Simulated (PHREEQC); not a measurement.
Part of a PHREEQC output (ion-association model, phreeqc.dat) (species under 1e-09 mol/kgw left out):

```
Initial solution 1.

-----------------------------Solution composition------------------------------

	Elements           Molality       Moles

	F                 2.490e-03   2.490e-03
	K                 8.900e-04   8.900e-04
	S(6)              5.700e-05   5.700e-05

----------------------------Description of solution----------------------------

                                       pH  =   3.492      Charge balance
                                       pe  =   4.000
    Specific Conductance (µS/cm,  75°C)  = 576
                        Density (g/cm³)  =   0.97490
                               Volume (L)  =   1.02584
                        Activity of water  =   1.000
                 Ionic strength (mol/kgw)  =   1.277e-03
                       Mass of water (kg)  =   1.000e+00
                 Total alkalinity (eq/kg)  =  -1.714e-03
                       Temperature (°C)  =  75.00
                  Electrical balance (eq)  =   3.402e-17
 Percent error, 100*(Cat-|An|)/(Cat+|An|)  =   0.00
                               Iterations  =   8
                                  Total H  = 1.110141e+02
                                  Total O  = 5.550644e+01

----------------------------Distribution of species----------------------------

                                               Log       Log       Log    mole V
   Species          Molality    Activity  Molality  Activity     Gamma  cm³/mol

   H+              3.359e-04   3.221e-04    -3.474    -3.492    -0.018      0.00
   H2O             5.551e+01   9.999e-01     1.744    -0.000     0.000     18.48
F             2.490e-03
   HF              1.366e-03   1.367e-03    -2.864    -2.864     0.000     13.82
   F-              1.110e-03   1.062e-03    -2.955    -2.974    -0.019     -2.42
   HF2-            6.583e-06   6.298e-06    -5.182    -5.201    -0.019     22.39
K             8.900e-04
   K+              8.894e-04   8.507e-04    -3.051    -3.070    -0.019      9.89
   KSO4-           5.686e-07   5.443e-07    -6.245    -6.264    -0.019     34.00
S(6)          5.700e-05
   SO4-2           5.141e-05   4.314e-05    -4.289    -4.365    -0.076     15.34
   HSO4-           5.022e-06   4.804e-06    -5.299    -5.318    -0.019     41.34
   KSO4-           5.686e-07   5.443e-07    -6.245    -6.264    -0.019     34.00

------------------------------Saturation indices-------------------------------

  Phase               SI** log IAP   log K(348 K,   1 atm)

  H2(g)           -15.19    -18.32   -3.13  H2
  H2O(g)           -0.42     -0.00    0.42  H2O
  O2(g)           -38.82    -41.92   -3.10  O2

**For a gas, SI = log10(fugacity). Fugacity = pressure * phi / 1 atm.
  For ideal gases, phi = 1.
```

### Question
What share of the F does its main species hold, and what mean charge does dissolved F carry?

### Answer
HF holds 55 % of the F; over all its species the charge per F is -0.45.

This is a speciation only: nothing precipitates in the calculation. At this temperature some constants are extrapolated from 25 °C, and those without enthalpy data are left unchanged. Rows of some solids may be left out of the saturation table. The pe isn't typed and stays at its default of 4, so the indices of metals, sulfur and redox gases mean little. Solids whose constants lack an enthalpy keep their 25 °C log K in the table.
